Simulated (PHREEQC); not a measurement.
PHREEQC input (ion-association model, phreeqc.dat):

```
PHASES
  Fix_H+
    H+ = H+
    -log_k 0
SOLUTION 1
  temp 25
  units mol/kgw
  pH 7 charge
  Cl 0.03
  Na 0.03
END
SELECTED_OUTPUT 1
  -reset false
  -pH true
  -pe true
  -ionic_strength true
  -water true
  -totals Cl Na Si
  -molalities H+ Na+ H4SiO4 Cl- OH- O2 NaOH H3SiO4- H2SiO4-2
  -equilibrium_phases Quartz
  -saturation_indices Halite
PRINT
  -reset false
USE solution 1
EQUILIBRIUM_PHASES 1
  Fix_H+ -3 HCl 10
    -force_equality true
  Quartz 0 0.1
  O2(g) -0.68 10
END
# ... the last block is repeated for the other 12 points of pH, with NaOH or the acid as the point needs
```

Selected output (columns that matter, 13 of 13 rows; pH added in front):

```
pH	mu	Cl	Na	Si	m_H+	m_Na+	m_H4SiO4	m_Cl-	m_OH-	m_H3SiO4-	Quartz	si_Halite
3	0.031146	0.031146	0.03	0.00010365	0.0011459	0.03	0.00010365	0.031146	1.2012e-11	1.8213e-11	0.099896	-4.7435
3.67	0.030245	0.030245	0.03	0.00010367	0.00024467	0.03	0.00010367	0.030245	5.6068e-11	8.5023e-11	0.099896	-4.7546
4.33	0.030054	0.030054	0.03	0.00010368	5.3513e-05	0.03	0.00010368	0.030054	2.5617e-10	3.8847e-10	0.099896	-4.757
5	0.030012	0.030012	0.03	0.00010368	1.144e-05	0.03	0.00010368	0.030012	1.1981e-09	1.8168e-09	0.099896	-4.7576
5.67	0.030003	0.030003	0.03	0.00010369	2.4458e-06	0.03	0.00010368	0.030003	5.6037e-09	8.4978e-09	0.099896	-4.7577
6.33	0.030001	0.030001	0.03	0.00010372	5.3509e-07	0.03	0.00010368	0.030001	2.5614e-08	3.8842e-08	0.099896	-4.7577
7	0.03	0.03	0.03	0.00010386	1.144e-07	0.03	0.00010368	0.03	1.198e-07	1.8168e-07	0.099896	-4.7577
7.67	0.030002	0.03	0.030001	0.00010453	2.4458e-08	0.030001	0.00010368	0.03	5.6037e-07	8.4978e-07	0.099895	-4.7577
8.33	0.030007	0.03	0.030007	0.00010757	5.3509e-09	0.030007	0.00010368	0.03	2.5614e-06	3.8843e-06	0.099892	-4.7576
9	0.03003	0.03	0.03003	0.00012185	1.144e-09	0.03003	0.00010368	0.03	1.1981e-05	1.8169e-05	0.099878	-4.7573
9.67	0.030141	0.03	0.030141	0.00018872	2.4463e-10	0.030141	0.00010368	0.03	5.6055e-05	8.5004e-05	0.099811	-4.7559
10.33	0.030648	0.03	0.030648	0.00049353	5.3559e-11	0.030648	0.00010366	0.03	0.00025652	0.00038897	0.099506	-4.7496
11	0.033096	0.030001	0.033076	0.0019522	1.149e-11	0.033076	0.00010359	0.030001	0.0012064	0.0018287	0.098048	-4.7209
```
